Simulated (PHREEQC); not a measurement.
Solution A (13 mmol/kgw K2CO3, 0.02 mmol/kgw H4SiO4 and 25 mmol/kgw KH2PO4) is mixed with solution B (0.0088 mol HF, 0.06 mol NaF and 0.018 mol HCl per kg of water) at 20 °C; shares are by mass of water, 1 kg in all. Oxygen is held at 0.21 atm. No CO2 enters from the air. No solid was allowed to form.

Equilibrium calculation in PHREEQC: ion-association model, phreeqc.dat.

```json
[
 {"share of solution B": "0", "pH": "7.09", "H4SiO4 (mol/kgw)": "2.00e-5", "HCO3- (mol/kgw)": "0.0112", "HPO4-2 (mol/kgw)": "0.0142", "F- (mol/kgw)": "0"},
 {"share of solution B": "0.05", "pH": "7.01", "H4SiO4 (mol/kgw)": "1.90e-5", "HCO3- (mol/kgw)": "0.0104", "HPO4-2 (mol/kgw)": "0.0124", "F- (mol/kgw)": "0.00344"},
 {"share of solution B": "0.1", "pH": "6.93", "H4SiO4 (mol/kgw)": "1.80e-5", "HCO3- (mol/kgw)": "0.00949", "HPO4-2 (mol/kgw)": "0.0107", "F- (mol/kgw)": "0.00686"},
 {"share of solution B": "0.15", "pH": "6.84", "H4SiO4 (mol/kgw)": "1.70e-5", "HCO3- (mol/kgw)": "0.00858", "HPO4-2 (mol/kgw)": "0.00907", "F- (mol/kgw)": "0.0103"},
 {"share of solution B": "0.2", "pH": "6.74", "H4SiO4 (mol/kgw)": "1.60e-5", "HCO3- (mol/kgw)": "___", "HPO4-2 (mol/kgw)": "___", "F- (mol/kgw)": "0.0137"},
 {"share of solution B": "0.25", "pH": "___", "H4SiO4 (mol/kgw)": "1.50e-5", "HCO3- (mol/kgw)": "0.00662", "HPO4-2 (mol/kgw)": "0.00587", "F- (mol/kgw)": "0.0171"},
 {"share of solution B": "0.3", "pH": "6.49", "H4SiO4 (mol/kgw)": "1.40e-5", "HCO3- (mol/kgw)": "0.00554", "HPO4-2 (mol/kgw)": "___", "F- (mol/kgw)": "0.0205"},
 {"share of solution B": "0.35", "pH": "6.32", "H4SiO4 (mol/kgw)": "1.30e-5", "HCO3- (mol/kgw)": "0.00434", "HPO4-2 (mol/kgw)": "0.00302", "F- (mol/kgw)": "0.0239"},
 {"share of solution B": "0.4", "pH": "6.09", "H4SiO4 (mol/kgw)": "1.20e-5", "HCO3- (mol/kgw)": "0.00301", "HPO4-2 (mol/kgw)": "0.00179", "F- (mol/kgw)": "0.0272"},
 {"share of solution B": "0.45", "pH": "___", "H4SiO4 (mol/kgw)": "___", "HCO3- (mol/kgw)": "0.00151", "HPO4-2 (mol/kgw)": "___", "F- (mol/kgw)": "0.0306"},
 {"share of solution B": "0.5", "pH": "4.81", "H4SiO4 (mol/kgw)": "8.87e-8", "HCO3- (mol/kgw)": "0.000209", "HPO4-2 (mol/kgw)": "8.86e-5", "F- (mol/kgw)": "0.0333"},
 {"share of solution B": "0.55", "pH": "4.16", "H4SiO4 (mol/kgw)": "1.67e-10", "HCO3- (mol/kgw)": "4.28e-5", "HPO4-2 (mol/kgw)": "1.77e-5", "F- (mol/kgw)": "0.0341"},
 {"share of solution B": "0.6", "pH": "3.90", "H4SiO4 (mol/kgw)": "1.21e-11", "HCO3- (mol/kgw)": "2.09e-5", "HPO4-2 (mol/kgw)": "8.59e-6", "F- (mol/kgw)": "0.0348"},
 {"share of solution B": "0.65", "pH": "3.74", "H4SiO4 (mol/kgw)": "2.20e-12", "HCO3- (mol/kgw)": "1.27e-5", "HPO4-2 (mol/kgw)": "5.19e-6", "F- (mol/kgw)": "0.0353"},
 {"share of solution B": "0.7", "pH": "3.63", "H4SiO4 (mol/kgw)": "6.02e-13", "HCO3- (mol/kgw)": "8.38e-6", "HPO4-2 (mol/kgw)": "3.40e-6", "F- (mol/kgw)": "0.0359"},
 {"share of solution B": "0.75", "pH": "3.54", "H4SiO4 (mol/kgw)": "2.04e-13", "HCO3- (mol/kgw)": "5.69e-6", "HPO4-2 (mol/kgw)": "2.30e-6", "F- (mol/kgw)": "0.0364"},
 {"share of solution B": "0.8", "pH": "3.46", "H4SiO4 (mol/kgw)": "7.72e-14", "HCO3- (mol/kgw)": "3.86e-6", "HPO4-2 (mol/kgw)": "___", "F- (mol/kgw)": "0.0369"},
 {"share of solution B": "0.85", "pH": "3.40", "H4SiO4 (mol/kgw)": "3.06e-14", "HCO3- (mol/kgw)": "2.51e-6", "HPO4-2 (mol/kgw)": "1.01e-6", "F- (mol/kgw)": "0.0373"},
 {"share of solution B": "0.9", "pH": "3.35", "H4SiO4 (mol/kgw)": "1.17e-14", "HCO3- (mol/kgw)": "1.48e-6", "HPO4-2 (mol/kgw)": "5.91e-7", "F- (mol/kgw)": "0.0377"},
 {"share of solution B": "0.95", "pH": "3.30", "H4SiO4 (mol/kgw)": "0", "HCO3- (mol/kgw)": "6.67e-7", "HPO4-2 (mol/kgw)": "2.65e-7", "F- (mol/kgw)": "0.0382"},
 {"share of solution B": "1", "pH": "3.26", "H4SiO4 (mol/kgw)": "0", "HCO3- (mol/kgw)": "0", "HPO4-2 (mol/kgw)": "0", "F- (mol/kgw)": "0.0386"}
]
```

Question: Complete the blanks.

Answer: 
- 0.2, HCO3- (mol/kgw): 0.00763
- 0.2, HPO4-2 (mol/kgw): 0.00744
- 0.25, pH: 6.62
- 0.3, HPO4-2 (mol/kgw): 0.00439
- 0.45, pH: 5.72
- 0.45, H4SiO4 (mol/kgw): 1.08e-5
- 0.45, HPO4-2 (mol/kgw): 0.000752
- 0.8, HPO4-2 (mol/kgw): 1.55e-6

SiF6-2 is the database's only silicon fluoride.
